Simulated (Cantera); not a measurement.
A closed system holds: 1 mol SiC, a varied amount of CO₂, 48 mol N₂, held at 1600 K and 100000 Pa.

Method: chemical equilibrium by Gibbs-energy minimisation in Cantera with the NASA 1993 tables (ideal gas, pure condensed phases). Candidate condensed phases: C, Si, SiC, SiO₂, Si₂N₂O, Si₃N₄; 34 gas species. Mutual solubility and eutectic melting of coexisting phases are not modelled. The tables hold silica as quartz up to 1696 K and as liquid above; real silica turns to tridymite and cristobalite and melts near 1996 K. Rates play no part.

x: gas mole fraction; n: condensed amount in mol.

| n(CO₂) (mol) | x N₂ | x CO | x CO₂ | x SiO | n C(graphite) | n Si₂N₂O(s) | n Si₃N₄(s) | n SiO₂(β-quartz) |
|---|---|---|---|---|---|---|---|---|
| 0.25 | 1.000 | 0.000456 | 6.05e-11 | 5.63e-7 | 1.23 | 0.478 | 0.0145 | 0 |
| 0.69 | 0.982 | 0.0182 | 9.62e-8 | 3.59e-6 | 0.810 | 0.500 | 0 | 0 |
| 1.1 | 0.965 | 0.0345 | 3.47e-7 | 4.99e-6 | 0.400 | 0.500 | 0 | 0 |
| 1.6 | 0.948 | 0.0518 | 1.59e-5 | 2.78e-5 | 0 | 0.466 | 0 | 0.0657 |
| 2 | 0.941 | 0.0592 | 1.81e-5 | 2.79e-5 | 0 | 0.333 | 0 | 0.332 |
| 2.4 | 0.934 | 0.0664 | 2.03e-5 | 2.80e-5 | 0 | 0.200 | 0 | 0.599 |
| 2.9 | 0.925 | 0.0752 | [?] | 2.80e-5 | 0 | [?] | 0 | 0.932 |
| 3.3 | 0.918 | 0.0765 | 0.00574 | 1.14e-7 | 0 | 0 | 0 | 1.000 |
| 3.7 | 0.911 | 0.0759 | [?] | [?] | 0 | 0 | 0 | 1.000 |
| 4.2 | 0.902 | 0.0752 | 0.0226 | 2.85e-8 | 0 | 0 | 0 | 1.000 |
| 4.6 | 0.896 | 0.0746 | 0.0299 | 2.13e-8 | 0 | 0 | 0 | 1.000 |

**Question.** Complete the blanks.

**Answer.** 
- 2.9, x CO₂: 2.29e-5
- 2.9, n Si₂N₂O(s): 0.0332
- 3.7, x CO₂: 0.0133
- 3.7, x SiO: 4.88e-8
